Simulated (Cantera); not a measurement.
Mixture: C₂H₄ : O₂ : N₂ = 1 : 3 : 13.2 (molar parts), equivalence ratio 1.0, at 2600000 Pa, adiabatic and at constant pressure. Ignition delay is the time to a rise of 400 K.

Detailed kinetics in Cantera: GRI-Mech 3.0 (53 species, 325 reactions). GRI-Mech 3.0 was tuned for natural gas; its chemistry of ethylene as a main component is partial and can be far from experiment. The pressure lies above the range GRI-Mech 3.0 was tuned for (to about 10 atm).

Question: At T0 = 1450 K, what is the delay, and which 6 reactions control it most (d ln τ / d ln k, from doubling and halving each rate constant)?

Answer: The delay is 9.66 µs.
```tsv
reaction	d ln τ / d ln k	faster rate
H + O2 <=> O + OH	-1.05	shortens it
C2H3 + O2 <=> CH2CHO + O	-0.96	shortens it
C2H3 + O2 <=> CH2O + HCO	0.80	lengthens it
C2H4 + O <=> CH2CHO + H	-0.68	shortens it
C2H4 + O <=> CH3 + HCO	0.65	lengthens it
H + O2 + N2 <=> HO2 + N2	0.61	lengthens it
```
